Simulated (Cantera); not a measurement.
Standard-state values (1 bar) from the NASA 1993 polynomials, evaluated with Cantera. Values are per mole of reaction as written; species without (g) are pure solids or liquids, kept so even where they would boil at 1 bar.

Problem. Between 1125 and 1525 K, where is each reaction favourable under standard conditions?
- 2 NF3(g) + SrO = N2O(g) + 6 F(g) + Sr

Solution. 
- 2 NF3(g) + SrO = N2O(g) + 6 F(g) + Sr: ΔG° is 665 kJ at 1125 K and 392 kJ at 1525 K; it stays positive (K < 1). ΔH° is 1431 kJ and ΔS° 681 J/K at 1525 K.
